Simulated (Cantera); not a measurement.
Cantera run:

```python
import numpy as np
import cantera as ct

gas_names = """
    N NO NO2 NO3 N2 N2O O O2 O3 Si SiN SiO SiO2 Si2 Si2N Si3
""".split()
cond_names = """
    Si(cr) Si(L) SiO2(Lqz) SiO2(hqz) SiO2(L) Si2N2O(s) Si3N4(a)
""".split()


# ... load() reads the species with a 1 bar reference pressure and builds the phases ...
atoms = {
    'Si': {'Si': 1},
    'O2': {'O': 2},
    'N2': {'N': 2},
}
top_T = {'Si2N2O(s)': 2100, 'Si3N4(a)': 2400}  # K; cautious upper limits of use, not melting points


# ... equilibrate(T, P, feed) seeds the gas with the atoms and calls Mixture.equilibrate('TP', solver="vcs", rtol=1e-11, max_steps=5000) ...
results = []
P = 2.1  # Pa
for T in [1023, 1073, 1123, 1173, 1223, 1273, 1323, 1373, 1423, 1473, 1523, 1573, 1623, 1673]:
    for m in [0.23, 0.67, 1.1, 1.6, 2, 2.4, 2.9]:
        feed = {'Si': 1, 'O2': m, 'N2': 2.1}  # mol
        mix = equilibrate(T, P, feed)
        results.append((T, P, feed, dict(zip(mix.species_names, mix.species_moles))))

for T, P, feed, n in results:
    print(f"{T:7g} {feed['O2']:10.4g}  " + (" + ".join(c for c in cond_names if n.get(c, 0) > 1e-12) or "gas only"))
```

Result:

```
   1023       0.23  Si2N2O(s) + Si3N4(a)
   1023       0.67  SiO2(hqz) + Si2N2O(s)
   1023        1.1  SiO2(hqz)
   1023        1.6  SiO2(hqz)
   1023          2  SiO2(hqz)
   1023        2.4  SiO2(hqz)
   1023        2.9  SiO2(hqz)
   1073       0.23  Si2N2O(s) + Si3N4(a)
   1073       0.67  SiO2(hqz) + Si2N2O(s)
   1073        1.1  SiO2(hqz)
   1073        1.6  SiO2(hqz)
   1073          2  SiO2(hqz)
   1073        2.4  SiO2(hqz)
   1073        2.9  SiO2(hqz)
   1123       0.23  Si2N2O(s) + Si3N4(a)
   1123       0.67  SiO2(hqz) + Si2N2O(s)
   1123        1.1  SiO2(hqz)
   1123        1.6  SiO2(hqz)
   1123          2  SiO2(hqz)
   1123        2.4  SiO2(hqz)
   1123        2.9  SiO2(hqz)
   1173       0.23  Si2N2O(s) + Si3N4(a)
   1173       0.67  SiO2(hqz) + Si2N2O(s)
   1173        1.1  SiO2(hqz)
   1173        1.6  SiO2(hqz)
   1173          2  SiO2(hqz)
   1173        2.4  SiO2(hqz)
   1173        2.9  SiO2(hqz)
   1223       0.23  Si2N2O(s) + Si3N4(a)
   1223       0.67  SiO2(hqz) + Si2N2O(s)
   1223        1.1  SiO2(hqz)
   1223        1.6  SiO2(hqz)
   1223          2  SiO2(hqz)
   1223        2.4  SiO2(hqz)
   1223        2.9  SiO2(hqz)
   1273       0.23  Si2N2O(s) + Si3N4(a)
   1273       0.67  SiO2(hqz) + Si2N2O(s)
   1273        1.1  SiO2(hqz)
   1273        1.6  SiO2(hqz)
   1273          2  SiO2(hqz)
   1273        2.4  SiO2(hqz)
   1273        2.9  SiO2(hqz)
   1323       0.23  Si2N2O(s) + Si3N4(a)
   1323       0.67  SiO2(hqz) + Si2N2O(s)
   1323        1.1  SiO2(hqz)
   1323        1.6  SiO2(hqz)
   1323          2  SiO2(hqz)
   1323        2.4  SiO2(hqz)
   1323        2.9  SiO2(hqz)
   1373       0.23  Si2N2O(s) + Si3N4(a)
   1373       0.67  SiO2(hqz) + Si2N2O(s)
   1373        1.1  SiO2(hqz)
   1373        1.6  SiO2(hqz)
   1373          2  SiO2(hqz)
   1373        2.4  SiO2(hqz)
   1373        2.9  SiO2(hqz)
   1423       0.23  Si2N2O(s) + Si3N4(a)
   1423       0.67  SiO2(hqz)
   1423        1.1  SiO2(hqz)
   1423        1.6  SiO2(hqz)
   1423          2  SiO2(hqz)
   1423        2.4  SiO2(hqz)
   1423        2.9  SiO2(hqz)
   1473       0.23  Si(cr) + Si2N2O(s)
   1473       0.67  SiO2(hqz)
   1473        1.1  SiO2(hqz)
   1473        1.6  SiO2(hqz)
   1473          2  SiO2(hqz)
   1473        2.4  SiO2(hqz)
   1473        2.9  SiO2(hqz)
   1523       0.23  Si(cr)
   1523       0.67  SiO2(hqz)
   1523        1.1  SiO2(hqz)
   1523        1.6  SiO2(hqz)
   1523          2  SiO2(hqz)
   1523        2.4  SiO2(hqz)
   1523        2.9  SiO2(hqz)
   1573       0.23  Si(cr)
   1573       0.67  SiO2(hqz)
   1573        1.1  SiO2(hqz)
   1573        1.6  SiO2(hqz)
   1573          2  SiO2(hqz)
   1573        2.4  SiO2(hqz)
   1573        2.9  SiO2(hqz)
   1623       0.23  Si(cr)
   1623       0.67  SiO2(hqz)
   1623        1.1  SiO2(hqz)
   1623        1.6  SiO2(hqz)
   1623          2  SiO2(hqz)
   1623        2.4  SiO2(hqz)
   1623        2.9  SiO2(hqz)
   1673       0.23  Si(cr)
   1673       0.67  SiO2(hqz)
   1673        1.1  SiO2(hqz)
   1673        1.6  SiO2(hqz)
   1673          2  SiO2(hqz)
   1673        2.4  SiO2(hqz)
   1673        2.9  SiO2(hqz)
```

Equilibrium computed with Cantera from the NASA thermochemical tables; the gas is ideal and each condensed phase is pure. N2 is the only nitrogen source here; it is nearly inert below about 1500 K, so the nitride shown seldom forms there in practice. Mutual solubility and eutectic melting of coexisting phases are not modelled. The tables hold silica as quartz up to 1696 K and as liquid above; real silica turns to tridymite and cristobalite and melts near 1996 K.
